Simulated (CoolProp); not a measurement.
A single-stage vapour-compression cycle with the fluid: evaporating at 314.15 K (dew point), condensing at 376.15 K (bubble point), superheat 5 K, subcooling 8 K, compressor efficiency 0.8, no pressure losses. The same conditions are run with several fluids, on thermodynamics alone (safety and materials aside).

Values from CoolProp's reference Helmholtz-energy equation of state of each fluid (n-hexane: Thol 2019; methanol: de Reuck 1993; R114: Platzer 1990; hexamethyldisiloxane (MM): Thol 2016; R1234ze(Z): Akasaka 2019; isopentane: Lemmon 2006). The equations of Platzer and Polt are older, rougher fits.

```
fluid                      cooling COP  pressure ratio  discharge temperature (K)  refrigerating effect (kJ/kg)  volumetric capacity (kJ/m³)
-------------------------  -----------  --------------  -------------------------  ----------------------------  ---------------------------
n-hexane                          3.17            6.86                      376.2                           231                          297
methanol                          3.49            10.4                      491.9                          1000                          463
R114                              2.74            4.33                      376.2                          66.9                         1650
hexamethyldisiloxane (MM)         2.84            9.13                      376.2                           120                         88.9
R1234ze(Z)                        3.03            4.81                      384.3                           124                         1760
isopentane                        3.03            4.92                      376.1                           205                          925
```

The compression ends wet for: n-hexane; R114; hexamethyldisiloxane (MM); isopentane.
